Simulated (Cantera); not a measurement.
Input (Python, Cantera):

```python
import numpy as np
import cantera as ct

gas = ct.Solution("gri30.yaml")
gas.TPX = 900, 101325, {'C2H4': 0.0035, 'O2': 0.024, 'N2': 1}
reactor = ct.IdealGasConstPressureReactor(gas, energy="off", clone=False)
net = ct.ReactorNet([reactor])
net.rtol, net.atol = 1e-08, 1e-18
show = ['C2H4', 'O2', 'H2O2', 'HCO', 'H2', 'N2O', 'C2H2']
times = np.geomspace(2e-06, 30, 10)

steps = ct.SolutionArray(gas, extra=["t"])
rows = []
print(f"{'t/s':>10s}{'T/K':>9s}{'P/Pa':>11s}" + "".join(f"{s:>11s}" for s in show))
for t in times:
    while net.time < t:
        t_next = net.step()
        steps.append(gas.state, t=t_next)
    rows.append([np.interp(t, steps.t, y) for y in (steps.T, steps.P, *steps(*show).X.T)])
    print(f"{t:10.3e}{rows[-1][0]:9.1f}{rows[-1][1]:11.4g}" + "".join(f"{x:11.3e}" for x in rows[-1][2:]))
rate = np.gradient(steps.T, steps.t)
print("integrator steps:", len(steps.t))
if steps.T.max() > steps.T[0] + 200:
    print(f"time of steepest temperature rise: {steps.t[rate.argmax()]:.4e} s")
gas.TPX = 900, 101325, {'C2H4': 0.0035, 'O2': 0.024, 'N2': 1}
gas.equilibrate("TP")
print(f"equilibrium (TP): T = {gas.T:.1f} K  " + "  ".join(f"{s} {gas[s].X[0]:.3e}" for s in show))
```

It prints:

```
       t/s      T/K       P/Pa       C2H4         O2       H2O2        HCO         H2        N2O       C2H2
 2.000e-06    900.0  1.013e+05  3.406e-03  2.336e-02  5.954e-39  2.793e-22  6.787e-16  2.625e-23  6.787e-16
 1.254e-05    900.0  1.013e+05  3.406e-03  2.336e-02  7.627e-36  7.626e-22  4.256e-15  1.646e-22  4.256e-15
 7.865e-05    900.0  1.013e+05  3.406e-03  2.336e-02  2.069e-34  1.394e-21  2.669e-14  1.032e-21  2.669e-14
 4.932e-04    900.0  1.013e+05  3.406e-03  2.336e-02  1.720e-31  1.940e-21  1.674e-13  6.474e-21  1.674e-13
 3.093e-03    900.0  1.013e+05  3.406e-03  2.336e-02  5.990e-29  2.148e-21  1.050e-12  4.060e-20  1.050e-12
 1.940e-02    900.0  1.013e+05  3.406e-03  2.336e-02  1.141e-26  2.973e-21  6.582e-12  2.547e-19  6.582e-12
 1.216e-01    900.0  1.013e+05  3.406e-03  2.336e-02  3.623e-24  4.617e-21  4.128e-11  1.600e-18  4.128e-11
 7.628e-01    900.0  1.013e+05  3.406e-03  2.336e-02  6.416e-22  6.483e-21  2.589e-10  1.017e-17  2.589e-10
 4.784e+00    900.0  1.013e+05  3.406e-03  2.336e-02  2.175e-19  3.872e-20  1.623e-09  7.563e-17  1.623e-09
 3.000e+01    900.0  1.013e+05  3.257e-05  1.546e-02  1.473e-05  4.974e-11  1.783e-04  2.911e-09  2.250e-06
integrator steps: 1261
equilibrium (TP): T = 900.0 K  C2H4 3.992e-79  O2 1.314e-02  H2O2 5.350e-13  HCO 3.443e-31  H2 1.901e-13  N2O 2.661e-10  C2H2 3.350e-70
```

Model: GRI-Mech 3.0 (53 species, 325 reactions), integrated in Cantera. GRI-Mech 3.0 was tuned for natural gas; its chemistry of ethylene as a main component is partial and can be far from experiment. Below about 1000 K GRI-Mech 3.0 lacks low-temperature oxidation paths.
